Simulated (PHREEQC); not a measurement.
Part of a PHREEQC output (ion-association model, wateq4f.dat) (species under 1e-09 mol/kgw left out):

```
Initial solution 1.

-----------------------------Solution composition------------------------------

	Elements           Molality       Moles

	B                 6.900e-03   6.900e-03
	C(4)              1.618e-03   1.618e-03  Equilibrium with CO2(g)
	Cl                2.200e-01   2.200e-01
	Ni                1.100e-01   1.100e-01

----------------------------Description of solution----------------------------

                                       pH  =   4.182      Charge balance
                                       pe  =   4.000
                        Activity of water  =   0.995
                 Ionic strength (mol/kgw)  =   2.951e-01
                       Mass of water (kg)  =   1.000e+00
                 Total alkalinity (eq/kg)  =   2.289e-13
                       Total CO2 (mol/kg)  =   1.618e-03
                       Temperature (°C)  =  60.00
                  Electrical balance (eq)  =   1.789e-12
 Percent error, 100*(Cat-|An|)/(Cat+|An|)  =   0.00
                               Iterations  =   9
                                  Total H  = 1.110333e+02
                                  Total O  = 5.553024e+01

----------------------------Distribution of species----------------------------

                                               Log       Log       Log    mole V
   Species          Molality    Activity  Molality  Activity     Gamma  cm³/mol

   H+              8.519e-05   6.575e-05    -4.070    -4.182    -0.113      0.00
   OH-             2.132e-09   1.404e-09    -8.671    -8.853    -0.181     (0)
   H2O             5.551e+01   9.946e-01     1.744    -0.002     0.000     18.32
B             6.900e-03
   H3BO3           6.900e-03   7.385e-03    -2.161    -2.132     0.030     (0)
   H2BO3-          1.831e-07   1.145e-07    -6.737    -6.941    -0.204     (0)
C(4)          1.618e-03
   CO2             1.536e-03   1.644e-03    -2.813    -2.784     0.030     (0)
   NiHCO3+         6.151e-05   4.417e-05    -4.211    -4.355    -0.144     (0)
   HCO3-           1.800e-05   1.275e-05    -4.745    -4.895    -0.150     (0)
   NiCO3           2.421e-06   2.591e-06    -5.616    -5.587     0.030     (0)
Cl            2.200e-01
   Cl-             2.006e-01   1.335e-01    -0.698    -0.874    -0.177     (0)
   NiCl+           1.172e-02   8.418e-03    -1.931    -2.075    -0.144     (0)
   NiCl2           3.813e-03   4.082e-03    -2.419    -2.389     0.030     (0)
Ni            1.100e-01
   Ni+2            9.440e-02   2.510e-02    -1.025    -1.600    -0.575     (0)
   NiCl+           1.172e-02   8.418e-03    -1.931    -2.075    -0.144     (0)
   NiCl2           3.813e-03   4.082e-03    -2.419    -2.389     0.030     (0)
   NiHCO3+         6.151e-05   4.417e-05    -4.211    -4.355    -0.144     (0)
   NiCO3           2.421e-06   2.591e-06    -5.616    -5.587     0.030     (0)
   NiOH+           6.602e-07   4.740e-07    -6.180    -6.324    -0.144     (0)

------------------------------Saturation indices-------------------------------

  Phase               SI** log IAP   log K(333 K,   1 atm)

  Bunsenite        -3.85      6.76   10.61  NiO
  CO2(g)           -1.00     -2.78   -1.78  CO2
  H2(g)           -16.36    -19.65   -3.29  H2
  H2O(g)           -0.70     -0.00    0.70  H2O
  Ni(OH)2          -6.39      6.76   13.14  Ni(OH)2
  O2(g)           -39.91    -42.98   -3.06  O2

**For a gas, SI = log10(fugacity). Fugacity = pressure * phi / 1 atm.
  For ideal gases, phi = 1.
```

Problem. What share of the Ni does its main species hold, and what mean charge does dissolved Ni carry?

Solution. Ni+2 holds 86 % of the Ni; over all its species the charge per Ni is 1.82.

No solid was allowed to form. Complexes and solids missing from the database can't appear. Constants without temperature data keep their 25 °C values here. Rows of some solids may be left out of the saturation table. The pe isn't typed and stays at its default of 4, so the indices of metals, sulfur and redox gases mean little. Solids whose constants lack an enthalpy keep their 25 °C log K in the table.
